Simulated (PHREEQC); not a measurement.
A PHREEQC input (ion-association model, wateq4f.dat):

```
SOLUTION 1
  temp 50
  units mg/L
  pH 6.72 charge
  pe 9.1
  Na 44.3
  K 23.4
  Ca 31.1
  Mg 92.5
  Cl 255
  S(6) 72.4 as SO4
  Alkalinity 180 as HCO3
  Br 0.239
  Sr 0.204
  Li 0.0196
END
USE solution 1
EQUILIBRIUM_PHASES 1
  Quartz 0 0.5
  Celestite 0 0
  CO2(g) -2.5 10
END
```

It stops with these messages:

```
ERROR: pH adustment cannot attain charge balance when alkalinity is fixed.
ERROR: Program terminating due to input errors.
```

The fault: pH asked from the charge balance while alkalinity is fixed. The line should read `pH 6.72` where the input has `pH 6.72 charge`. With the mend the run ends at pH 7.87 and ionic strength 0.0155 mol/kgw.
